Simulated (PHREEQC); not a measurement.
# Copper plating or etch bath

Solution (25 °C): 0.048 mol Cu(NO3)2, 0.0011 mol HNO3 and 0.000198 mol FeCl3 per kg of water. Closed to the air; pH follows from the charge balance.

Computed with PHREEQC (ion-association model, phreeqc.dat).

### Question
Give the saturation index SI = log(IAP/K) of Goethite (FeOOH), Hematite (Fe2O3), Fe(OH)3(a) (Fe(OH)3), before anything precipitates. Which could form?

### Answer
Goethite +4.79; Hematite +11.59; Fe(OH)3(a) -1.10. Supersaturated: Goethite, Hematite. (pH 2.99.)

A positive SI says that a solid can form, not how fast.
